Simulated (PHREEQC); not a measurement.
Predominance of As at 40 °C: total As 0.0005 mol/kgw, in an inert sodium salt; pH is set by adding NaOH or an inert acid, and the ionic strength runs from 0.011 to 0.46 mol/kgw over the map. No CO2 enters from the air. The second axis is pe, inside the stability field of water, with full redox equilibrium. Only these solids could form: Arsenolite, As_native.  Each point names the form that holds most of the As.

Computed with PHREEQC (ion-association model, wateq4f.dat).

At pe = 14, how does the predominant form change with pH (grid from 1 to 5, step 1)?

H3AsO4 (aq) at pH 1 to 2; H2AsO4- at pH 3 to 5.

At pe = 5, how does the predominant form change with pH (grid from 1 to 13, step 1)?

H3AsO3 (aq) at pH 1 to 3; H2AsO4- at pH 4 to 6; HAsO4-2 at pH 7 to 11; AsO4-3 at pH 12 to 13.

Phases and species missing from the database can't appear, and slow reactions may keep a real system off this map. At this temperature some constants are extrapolated from 25 °C, and those without enthalpy data are left unchanged.
